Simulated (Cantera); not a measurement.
Input (Python, Cantera):

```python
import numpy as np
import cantera as ct

gas = ct.Solution("gri30.yaml")
gas.TPX = 1598, 2800000, {'C2H4': 1, 'O2': 4.55, 'N2': 17.1}
reactor = ct.IdealGasConstPressureReactor(gas, energy="on", clone=False)
net = ct.ReactorNet([reactor])
net.rtol, net.atol = 1e-08, 1e-16
show = ['C2H4', 'O2', 'CH2', 'NO', 'CO2', 'CH3', 'N2O']
times = np.geomspace(4e-06, 0.4, 13)

steps = ct.SolutionArray(gas, extra=["t"])
rows = []
print(f"{'t/s':>10s}{'T/K':>9s}{'P/Pa':>11s}" + "".join(f"{s:>11s}" for s in show))
for t in times:
    while net.time < t:
        t_next = net.step()
        steps.append(gas.state, t=t_next)
    rows.append([np.interp(t, steps.t, y) for y in (steps.T, steps.P, *steps(*show).X.T)])
    print(f"{t:10.3e}{rows[-1][0]:9.1f}{rows[-1][1]:11.4g}" + "".join(f"{x:11.3e}" for x in rows[-1][2:]))
rate = np.gradient(steps.T, steps.t)
print("integrator steps:", len(steps.t))
if steps.T.max() > steps.T[0] + 200:
    print(f"time of steepest temperature rise: {steps.t[rate.argmax()]:.4e} s")
gas.TPX = 1598, 2800000, {'C2H4': 1, 'O2': 4.55, 'N2': 17.1}
gas.equilibrate("HP")
print(f"equilibrium (HP): T = {gas.T:.1f} K  " + "  ".join(f"{s} {gas[s].X[0]:.3e}" for s in show))
```

Output:

```
       t/s      T/K       P/Pa       C2H4         O2        CH2         NO        CO2        CH3        N2O
 4.000e-06   2795.9    2.8e+06  2.099e-20  7.296e-02  2.269e-12  2.487e-04  6.563e-02  6.416e-13  5.194e-06
 1.044e-05   2885.4    2.8e+06  1.897e-23  6.901e-02  5.794e-15  1.280e-03  7.542e-02  4.313e-15  5.638e-06
 2.725e-05   2881.9    2.8e+06  4.099e-24  6.781e-02  3.197e-15  3.744e-03  7.553e-02  3.298e-15  5.625e-06
 7.113e-05   2874.0    2.8e+06  3.906e-24  6.535e-02  2.977e-15  8.849e-03  7.569e-02  3.173e-15  5.643e-06
 1.857e-04   2862.8    2.8e+06  3.642e-24  6.190e-02  2.683e-15  1.601e-02  7.589e-02  3.000e-15  5.768e-06
 4.846e-04   2856.3    2.8e+06  3.497e-24  5.991e-02  2.522e-15  2.014e-02  7.601e-02  2.904e-15  5.887e-06
 1.265e-03   2855.7    2.8e+06  3.484e-24  5.972e-02  2.507e-15  2.054e-02  7.602e-02  2.895e-15  5.900e-06
 3.302e-03   2855.7    2.8e+06  3.484e-24  5.972e-02  2.507e-15  2.054e-02  7.602e-02  2.895e-15  5.900e-06
 8.618e-03   2855.7    2.8e+06  3.484e-24  5.972e-02  2.507e-15  2.054e-02  7.602e-02  2.895e-15  5.900e-06
 2.249e-02   2855.7    2.8e+06  3.484e-24  5.972e-02  2.507e-15  2.054e-02  7.602e-02  2.895e-15  5.900e-06
 5.871e-02   2855.7    2.8e+06  3.484e-24  5.972e-02  2.507e-15  2.054e-02  7.602e-02  2.895e-15  5.900e-06
 1.532e-01   2855.7    2.8e+06  3.484e-24  5.972e-02  2.507e-15  2.054e-02  7.602e-02  2.895e-15  5.900e-06
 4.000e-01   2855.7    2.8e+06  3.484e-24  5.972e-02  2.507e-15  2.054e-02  7.602e-02  2.895e-15  5.900e-06
integrator steps: 1670
time of steepest temperature rise: 2.2342e-06 s
equilibrium (HP): T = 2855.7 K  C2H4 4.132e-24  O2 5.972e-02  CH2 3.276e-15  NO 2.054e-02  CO2 7.602e-02  CH3 3.993e-15  N2O 5.900e-06
```

Detailed kinetics in Cantera: GRI-Mech 3.0 (53 species, 325 reactions). GRI-Mech 3.0 was tuned for natural gas; its chemistry of ethylene as a main component is partial and can be far from experiment. The pressure lies above the range GRI-Mech 3.0 was tuned for (to about 10 atm).
